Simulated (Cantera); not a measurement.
An adiabatic, constant-pressure homogeneous reactor starts with C₂H₄ : O₂ : N₂ = 1 : 2 : 7.52 (molar parts), equivalence ratio 1.5, at 1450 K and 0.620 bar. Integrator tolerance rtol = 1e-08.

Detailed kinetics in Cantera: GRI-Mech 3.0 (53 species, 325 reactions). GRI-Mech 3.0 was tuned for natural gas; its chemistry of ethylene as a main component is partial and can be far from experiment.

Problem. What does this change do: C2H4 1 to 0.47 parts?

Solution. 
```tsv
quantity	before	after
time of steepest temperature rise	62.4 µs	73.4 µs
temperature at 3.00 s	2800 K	2628 K
equilibrium temperature	2800 K	2628 K
x(C₂H₄) at 3.00 s	<1e-12 (gas-phase equilibrium <1e-12)	<1e-12 (gas-phase equilibrium <1e-12)
x(O₂) at 3.00 s	0.00335 (gas-phase equilibrium 0.00335)	0.0580 (gas-phase equilibrium 0.0580)
x(HCO) at 3.00 s	1.78e-7 (gas-phase equilibrium 1.78e-7)	6.68e-9 (gas-phase equilibrium 6.68e-9)
x(CH₃) at 3.00 s	<1e-12 (gas-phase equilibrium <1e-12)	<1e-12 (gas-phase equilibrium <1e-12)
x(CO₂) at 3.00 s	0.0388 (gas-phase equilibrium 0.0388)	0.0668 (gas-phase equilibrium 0.0668)
```

Problem. What does this change do: 0.26 parts H2 added?

Solution. 
```tsv
quantity	before	after
time of steepest temperature rise	62.4 µs	48.3 µs
temperature at 3.00 s	2800 K	2792 K
equilibrium temperature	2800 K	2792 K
x(C₂H₄) at 3.00 s	<1e-12 (gas-phase equilibrium <1e-12)	<1e-12 (gas-phase equilibrium <1e-12)
x(O₂) at 3.00 s	0.00335 (gas-phase equilibrium 0.00335)	0.00233 (gas-phase equilibrium 0.00233)
x(HCO) at 3.00 s	1.78e-7 (gas-phase equilibrium 1.78e-7)	1.96e-7 (gas-phase equilibrium 1.96e-7)
x(CH₃) at 3.00 s	<1e-12 (gas-phase equilibrium <1e-12)	<1e-12 (gas-phase equilibrium <1e-12)
x(CO₂) at 3.00 s	0.0388 (gas-phase equilibrium 0.0388)	0.0338 (gas-phase equilibrium 0.0338)
```
